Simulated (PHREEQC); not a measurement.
Part of a PHREEQC output (ion-association model, phreeqc.dat) (species under 1e-09 mol/kgw left out):

```
Initial solution 1.

-----------------------------Solution composition------------------------------

	Elements           Molality       Moles

	F                 8.400e-03   8.400e-03
	Na                2.800e-03   2.800e-03
	Si                1.400e-03   1.400e-03

----------------------------Description of solution----------------------------

                                       pH  =   3.237      Charge balance
                                       pe  =   4.000
    Specific Conductance (µS/cm,  20°C)  = 369
                        Density (g/cm³)  =   0.99843
                               Volume (L)  =   1.00187
                        Activity of water  =   1.000
                 Ionic strength (mol/kgw)  =   4.390e-03
                       Mass of water (kg)  =   1.000e+00
                 Total alkalinity (eq/kg)  =  -5.600e-03
                       Temperature (°C)  =  20.00
                  Electrical balance (eq)  =  -3.475e-13
 Percent error, 100*(Cat-|An|)/(Cat+|An|)  =  -0.00
                               Iterations  =  10
                                  Total H  = 1.110158e+02
                                  Total O  = 5.550792e+01

----------------------------Distribution of species----------------------------

                                               Log       Log       Log    mole V
   Species          Molality    Activity  Molality  Activity     Gamma  cm³/mol

   H+              6.179e-04   5.792e-04    -3.209    -3.237    -0.028      0.00
   H2O             5.551e+01   9.999e-01     1.744    -0.000     0.000     18.05
F             8.400e-03
   F-              1.462e-03   1.361e-03    -2.835    -2.866    -0.031     -1.35
   HF              1.080e-03   1.081e-03    -2.966    -2.966     0.000     12.26
   SiF6-2          9.740e-04   7.373e-04    -3.011    -3.132    -0.121     42.35
   HF2-            5.812e-06   5.415e-06    -5.236    -5.266    -0.031     21.84
   NaF             2.041e-06   2.043e-06    -5.690    -5.690     0.000      7.06
Na            2.800e-03
   Na+             2.798e-03   2.609e-03    -2.553    -2.584    -0.030     -1.71
   NaF             2.041e-06   2.043e-06    -5.690    -5.690     0.000      7.06
Si            1.400e-03
   SiF6-2          9.740e-04   7.373e-04    -3.011    -3.132    -0.121     42.35
   H4SiO4          4.260e-04   4.264e-04    -3.371    -3.370     0.000     52.53

------------------------------Saturation indices-------------------------------

  Phase               SI** log IAP   log K(293 K,   1 atm)

  Chalcedony        0.24     -3.37   -3.61  SiO2
  H2(g)           -14.51    -17.60   -3.09  H2
  H2O(g)           -1.63     -0.00    1.63  H2O
  O2(g)           -55.96    -58.82   -2.85  O2
  Quartz            0.69     -3.37   -4.06  SiO2
  SiO2(a)          -0.62     -3.37   -2.75  SiO2

**For a gas, SI = log10(fugacity). Fugacity = pressure * phi / 1 atm.
  For ideal gases, phi = 1.
```

Q: What share of the F does its main species hold, and what mean charge does dissolved F carry?

A: SiF6-2 holds 70 % of the F; over all its species the charge per F is -0.41.

This is a speciation only: nothing precipitates in the calculation. The solution is supersaturated, for example in Quartz (slow to form), Chalcedony (slow to form), so a real one may precipitate; this is no full list. SiF6-2 is the database's only silicon fluoride. Rows of some solids may be left out of the saturation table. The pe isn't typed and stays at its default of 4, so the indices of metals, sulfur and redox gases mean little. The printed conductance leaves out ions that have no diffusion coefficient in the database.
